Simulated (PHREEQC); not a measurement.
Part of a PHREEQC output (ion-association model, phreeqc.dat) (species under 1e-09 mol/kgw left out):

```
Initial solution 1.

-----------------------------Solution composition------------------------------

	Elements           Molality       Moles

	Cl                2.700e-01   2.700e-01
	Na                2.740e-01   2.740e-01
	P                 1.100e-03   1.100e-03
	S(6)              2.000e-03   2.000e-03

----------------------------Description of solution----------------------------

                                       pH  =   3.112      Charge balance
                                       pe  =   4.000
    Specific Conductance (µS/cm,  25°C)  = 26593
                        Density (g/cm³)  =   1.00829
                               Volume (L)  =   1.00781
                        Activity of water  =   0.991
                 Ionic strength (mol/kgw)  =   2.759e-01
                       Mass of water (kg)  =   1.000e+00
                 Total alkalinity (eq/kg)  =  -1.100e-03
                       Temperature (°C)  =  25.00
                  Electrical balance (eq)  =   1.816e-14
 Percent error, 100*(Cat-|An|)/(Cat+|An|)  =   0.00
                               Iterations  =   9
                                  Total H  = 1.110157e+02
                                  Total O  = 5.551862e+01

----------------------------Distribution of species----------------------------

                                               Log       Log       Log    mole V
   Species          Molality    Activity  Molality  Activity     Gamma  cm³/mol

   H+              9.830e-04   7.720e-04    -3.007    -3.112    -0.105      0.00
   H2O             5.551e+01   9.907e-01     1.744    -0.004     0.000     18.07
Cl            2.700e-01
   Cl-             2.700e-01   1.868e-01    -0.569    -0.729    -0.160     18.53
Na            2.740e-01
   Na+             2.735e-01   2.006e-01    -0.563    -0.698    -0.135     -0.84
   NaSO4-          5.179e-04   3.763e-04    -3.286    -3.424    -0.139     18.31
   NaHPO4-         3.211e-08   2.333e-08    -7.493    -7.632    -0.139     53.25
P             1.100e-03
   H2PO4-          1.021e-03   7.416e-04    -2.991    -3.130    -0.139     33.99
   H3PO4           7.910e-05   8.429e-05    -4.102    -4.074     0.028     47.41
   HPO4-2          2.243e-07   5.965e-08    -6.649    -7.224    -0.575      8.57
   NaHPO4-         3.211e-08   2.333e-08    -7.493    -7.632    -0.139     53.25
S(6)          2.000e-03
   SO4-2           1.444e-03   3.743e-04    -2.840    -3.427    -0.586     16.38
   NaSO4-          5.179e-04   3.763e-04    -3.286    -3.424    -0.139     18.31
   HSO4-           3.820e-05   2.809e-05    -4.418    -4.551    -0.133     40.72

------------------------------Saturation indices-------------------------------

  Phase               SI** log IAP   log K(298 K,   1 atm)

  H2(g)           -14.27    -17.37   -3.10  H2
  H2O(g)           -1.51     -0.00    1.50  H2O
  Halite           -3.00     -1.43    1.57  NaCl
  O2(g)           -54.75    -57.64   -2.89  O2

**For a gas, SI = log10(fugacity). Fugacity = pressure * phi / 1 atm.
  For ideal gases, phi = 1.
```

Question: What share of the S does its main species hold, and what mean charge does dissolved S carry?

Answer: SO4-2 holds 72 % of the S; over all its species the charge per S is -1.72.

Precipitation was switched off in this run. Species that the database lacks are ignored. Rows of some solids may be left out of the saturation table. The pe isn't typed and stays at its default of 4, so the indices of metals, sulfur and redox gases mean little.
